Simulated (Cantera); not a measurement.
Charge: 1 mol SiC, 0.051 mol CO2, 11 mol N2.

Method: chemical equilibrium by Gibbs-energy minimisation in Cantera with the NASA 1993 tables (ideal gas, pure condensed phases). Candidate condensed phases: C, Si, SiC, SiO2, Si2N2O, Si3N4; 34 gas species. N2 is the only nitrogen source here; it is nearly inert below about 1500 K, so the nitride shown seldom forms there in practice. Mutual solubility and eutectic melting of coexisting phases are not modelled. Kinetics and transport are ignored.

### Question
What condenses at these points (T in °C, P in Pa): (800, 1.5); (975, 1.5); (800, 4600); (950, 1.5); (1075, 68000); (925, 68000); (1025, 0.10)?

### Answer
```json
[
 {"T (°C)": "800", "P in Pa": "1.5", "condensed phases": "C + SiC + Si2N2O", "Si condensed (%)": "100.0"},
 {"T (°C)": "975", "P in Pa": "1.5", "condensed phases": "SiC + Si2N2O", "Si condensed (%)": "100.0"},
 {"T (°C)": "800", "P in Pa": "4600", "condensed phases": "C + Si2N2O + Si3N4", "Si condensed (%)": "100.0"},
 {"T (°C)": "950", "P in Pa": "1.5", "condensed phases": "SiC + Si2N2O", "Si condensed (%)": "100.0"},
 {"T (°C)": "1075", "P in Pa": "68000", "condensed phases": "C + Si2N2O + Si3N4", "Si condensed (%)": "100.0"},
 {"T (°C)": "925", "P in Pa": "68000", "condensed phases": "C + Si2N2O + Si3N4", "Si condensed (%)": "100.0"},
 {"T (°C)": "1025", "P in Pa": "0.10", "condensed phases": "SiC", "Si condensed (%)": "97.4"}
]
```
